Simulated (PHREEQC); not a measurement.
Dissolve 0.96 mol NaOH and 0.16 mol KCl per kg of water at 79 °C. Closed to the air; pH follows from the charge balance.

Model: Pitzer model, pitzer.dat, run in PHREEQC.

**Question.** Give the saturation index SI = log(IAP/K) of Halite (NaCl), Sylvite (KCl), before anything precipitates. Which could form?

**Answer.** Halite -2.85; Sylvite -3.28. All of them are undersaturated. (pH 12.43.)

In brines, pH and single-ion activities rest on the MacInnes convention. Constants without temperature data keep their 25 °C values here.

A positive SI says that a solid can form, not how fast.
